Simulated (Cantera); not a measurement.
Standard-state values (1 bar) from the NASA 1993 polynomials, evaluated with Cantera. Values are per mole of reaction as written; species without (g) are pure solids or liquids, kept so even where they would boil at 1 bar. VO: taken at fixed stoichiometry.

2 V + 3 O(g) ⇌ V₂O₃

```tsv
T (K)	ΔH° (kJ)	ΔS° (J/K)	ΔG° (kJ)	log10 K
1975	-1940.7	-422.4	-1106.5	29.26
2000	?	?	?	?
2025	?	?	?	?
2050	-1938.8	-421.5	-1074.8	27.39
2075	?	?	?	?
2100	-1937.5	-420.9	-1053.8	26.21
2125	-1936.9	-420.6	-1043.2	25.64
2150	?	?	?	?
2175	-1935.6	-420.0	-1022.2	24.55
```

### Question
Complete the blanks.

### Answer

- 2000, ΔH° (kJ): -1940.1
- 2000, ΔS° (J/K): -422.1
- 2000, ΔG° (kJ): -1095.9
- 2000, log10 K: 28.62
- 2025, ΔH° (kJ): -1939.4
- 2025, ΔS° (J/K): -421.8
- 2025, ΔG° (kJ): -1085.3
- 2025, log10 K: 28.00
- 2075, ΔH° (kJ): -1938.2
- 2075, ΔS° (J/K): -421.2
- 2075, ΔG° (kJ): -1064.3
- 2075, log10 K: 26.79
- 2150, ΔH° (kJ): -1936.3
- 2150, ΔS° (J/K): -420.3
- 2150, ΔG° (kJ): -1032.7
- 2150, log10 K: 25.09
